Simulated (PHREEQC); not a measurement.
PHREEQC input (ion-association model, phreeqc.dat):

```
SOLUTION 1
  temp 60
  units mmol/kgw
  pH 7 charge
  S(6) 1.2
  K 1.2
END
```

Output (species under 1e-10 mol/kgw left out):

```
Initial solution 1.

-----------------------------Solution composition------------------------------

	Elements           Molality       Moles

	K                 1.200e-03   1.200e-03
	S(6)              1.200e-03   1.200e-03

----------------------------Description of solution----------------------------

                                       pH  =   3.019      Charge balance
                                       pe  =   4.000
    Specific Conductance (µS/cm,  60°C)  = 1108
                        Density (g/cm³)  =   0.98332
                               Volume (L)  =   1.01713
                        Activity of water  =   1.000
                 Ionic strength (mol/kgw)  =   3.214e-03
                       Mass of water (kg)  =   1.000e+00
                 Total alkalinity (eq/kg)  =  -1.200e-03
                       Temperature (°C)  =  60.00
                  Electrical balance (eq)  =  -3.531e-14
 Percent error, 100*(Cat-|An|)/(Cat+|An|)  =  -0.00
                               Iterations  =   6
                                  Total H  = 1.110136e+02
                                  Total O  = 5.551102e+01

----------------------------Distribution of species----------------------------

                                               Log       Log       Log    mole V
   Species          Molality    Activity  Molality  Activity     Gamma  cm³/mol

   H+              1.018e-03   9.580e-04    -2.992    -3.019    -0.026      0.00
   OH-             1.077e-10   1.008e-10    -9.968    -9.997    -0.029     -3.92
   H2O             5.551e+01   9.999e-01     1.744    -0.000     0.000     18.32
K             1.200e-03
   K+              1.189e-03   1.112e-03    -2.925    -2.954    -0.029      9.75
   KSO4-           1.117e-05   1.047e-05    -4.952    -4.980    -0.028     34.29
S(6)          1.200e-03
   SO4-2           1.007e-03   7.759e-04    -2.997    -3.110    -0.113     16.13
   HSO4-           1.818e-04   1.702e-04    -3.740    -3.769    -0.029     41.41
   KSO4-           1.117e-05   1.047e-05    -4.952    -4.980    -0.028     34.29

------------------------------Saturation indices-------------------------------

  Phase               SI** log IAP   log K(333 K,   1 atm)

  H2(g)           -14.18    -17.32   -3.14  H2
  H2O(g)           -0.71     -0.00    0.71  H2O
  O2(g)           -44.56    -47.63   -3.06  O2

**For a gas, SI = log10(fugacity). Fugacity = pressure * phi / 1 atm.
  For ideal gases, phi = 1.
```

No solid was allowed to form. Away from 25 °C the constants follow the database's enthalpies or fits; those with neither stay at their 25 °C values. Rows of some solids may be left out of the saturation table. The pe isn't typed and stays at its default of 4, so the indices of metals, sulfur and redox gases mean little. Solids whose constants lack an enthalpy keep their 25 °C log K in the table.
